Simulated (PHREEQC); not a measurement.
PHREEQC input (ion-association model, wateq4f.dat):

```
SOLUTION 1
  temp 85
  units mmol/kgw
  pH 7 charge
  S(6) 7.766
  Ca 7.7
  Na 0.132
  Si 0.0022
END
```

Output (species under 1e-10 mol/kgw left out):

```
Initial solution 1.

-----------------------------Solution composition------------------------------

	Elements           Molality       Moles

	Ca                7.700e-03   7.700e-03
	Na                1.320e-04   1.320e-04
	S(6)              7.766e-03   7.766e-03
	Si                2.200e-06   2.200e-06

----------------------------Description of solution----------------------------

                                       pH  =   6.439      Charge balance
                                       pe  =   4.000
                        Activity of water  =   1.000
                 Ionic strength (mol/kgw)  =   2.093e-02
                       Mass of water (kg)  =   1.000e+00
                 Total alkalinity (eq/kg)  =  -4.021e-19
                       Temperature (°C)  =  85.00
                  Electrical balance (eq)  =  -4.718e-16
 Percent error, 100*(Cat-|An|)/(Cat+|An|)  =  -0.00
                               Iterations  =   5
                                  Total H  = 1.110124e+02
                                  Total O  = 5.553729e+01

----------------------------Distribution of species----------------------------

                                               Log       Log       Log    mole V
   Species          Molality    Activity  Molality  Activity     Gamma  cm³/mol

   OH-             9.810e-07   8.323e-07    -6.008    -6.080    -0.071     (0)
   H+              4.155e-07   3.636e-07    -6.381    -6.439    -0.058      0.00
   H2O             5.551e+01   9.998e-01     1.744    -0.000     0.000     18.60
Ca            7.700e-03
   Ca+2            5.185e-03   2.816e-03    -2.285    -2.550    -0.265     (0)
   CaSO4           2.515e-03   2.527e-03    -2.599    -2.597     0.002     (0)
   CaHSO4+         1.875e-08   1.598e-08    -7.727    -7.796    -0.069     (0)
   CaOH+           1.491e-09   1.285e-09    -8.827    -8.891    -0.065     (0)
Na            1.320e-04
   Na+             1.295e-04   1.106e-04    -3.888    -3.956    -0.068     (0)
   NaSO4-          2.501e-06   2.148e-06    -5.602    -5.668    -0.066     (0)
S(6)          7.766e-03
   SO4-2           5.248e-03   2.822e-03    -2.280    -2.549    -0.269     (0)
   CaSO4           2.515e-03   2.527e-03    -2.599    -2.597     0.002     (0)
   NaSO4-          2.501e-06   2.148e-06    -5.602    -5.668    -0.066     (0)
   HSO4-           5.527e-07   4.720e-07    -6.258    -6.326    -0.069     (0)
   CaHSO4+         1.875e-08   1.598e-08    -7.727    -7.796    -0.069     (0)
Si            2.200e-06
   H4SiO4          2.195e-06   2.206e-06    -5.658    -5.656     0.002     (0)
   H3SiO4-         4.535e-09   3.860e-09    -8.343    -8.413    -0.070     (0)

------------------------------Saturation indices-------------------------------

  Phase               SI** log IAP   log K(358 K,   1 atm)

  Chalcedony       -2.68     -5.66   -2.97  SiO2
  Cristobalite     -2.74     -5.66   -2.91  SiO2
  Gypsum           -0.33     -5.10   -4.77  CaSO4:2H2O
  H2(g)           -20.88    -24.24   -3.37  H2
  H2O(g)           -0.22     -0.00    0.22  H2O
  Mirabilite      -11.68    -10.46    1.22  Na2SO4:10H2O
  O2(g)           -24.66    -27.77   -3.11  O2
  Portlandite      -8.67     10.33   18.99  Ca(OH)2
  Quartz           -2.41     -5.66   -3.24  SiO2
  Silicagel        -3.18     -5.66   -2.47  SiO2
  SiO2(a)          -3.36     -5.66   -2.30  SiO2
  Thenardite      -10.21    -10.46   -0.25  Na2SO4

**For a gas, SI = log10(fugacity). Fugacity = pressure * phi / 1 atm.
  For ideal gases, phi = 1.
```

No solid was allowed to form. Constants without temperature data keep their 25 °C values here. Rows of some solids may be left out of the saturation table. The pe isn't typed and stays at its default of 4, so the indices of metals, sulfur and redox gases mean little. Solids whose constants lack an enthalpy keep their 25 °C log K in the table.
